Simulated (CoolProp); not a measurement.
A single-stage vapour-compression cycle with the fluid: evaporating at 208.15 K (dew point), condensing at 264.15 K (bubble point), superheat 5 K, subcooling 8 K, compressor efficiency 0.7, no pressure losses. The same conditions are run with several fluids, on thermodynamics alone (safety and materials aside).

The numbers come from the reference Helmholtz-energy equation of state of each fluid (ammonia: Gao 2020; R13: Platzer 1990; R507A: Lemmon 2003; fluoroethane (R161): Wu 2012; R152A: Outcalt 1996; CHF3 (R23): Penoncello 2003) in CoolProp. The equations of Platzer and Polt are older, rougher fits. Blends and air are pseudo-pure fits.

```tsv
fluid	cooling COP	pressure ratio	discharge temperature (K)	refrigerating effect (kJ/kg)	volumetric capacity (kJ/m³)
ammonia	1.98	…	501.5	1250	189
R13	1.98	6.90	308.4	96.0	1370
R507A	2.14	12.1	308.9	151	332
fluoroethane (R161)	2.18	13.6	355.7	…	236
R152A	…	17.5	350.7	291	118
CHF3 (R23)	1.97	7.84	341.5	…	1700
```

### Question
Fill in the missing entries.

### Answer

- ammonia, pressure ratio: 19.4
- fluoroethane (R161), refrigerating effect (kJ/kg): 363
- R152A, cooling COP: 2.20
- CHF3 (R23), refrigerating effect (kJ/kg): 162
